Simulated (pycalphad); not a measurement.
# Effect of Si content in Mg-Cu-Si

Source of the numbers: pycalphad with the COST 507 light-alloy database (1999); pressure 1 atm. The database dates from 1999; later assessments differ in places, in temperatures and in the compounds included. Amounts are mole fractions of atoms.

Q: One of these alloys has its liquidus at 628 °C, its solidus at 478 °C, and holds HCP_A3 0.87, CUMG2 0.08, MG2SI 0.05 at 227 °C. Which?
A. Mg-7.026Cu-2.775Si (wt.%)
B. Mg-7.034Cu-1.852Si (wt.%)
C. Mg-7.045Cu-0.6956Si (wt.%)
D. Mg-7.039Cu-1.39Si (wt.%)
E. Mg-7.043Cu-0.9272Si (wt.%)
F. Mg-7.017Cu-3.695Si (wt.%)

A: B, Mg-7.034Cu-1.852Si (wt.%). The others: Mg-7.045Cu-0.6956Si (wt.%), liquidus 622, solidus 478; Mg-7.043Cu-0.9272Si (wt.%), liquidus 621, solidus 478; Mg-7.039Cu-1.39Si (wt.%), liquidus 619, solidus 478; Mg-7.026Cu-2.775Si (wt.%), liquidus 670, solidus 478; Mg-7.017Cu-3.695Si (wt.%), liquidus 704, solidus 478

Database names, with the compositions (at.%) that they take in these runs: MG2SI: Mg 67 Si 33; CUMG2: Mg 67 Cu 33. HCP_A3 is hcp.
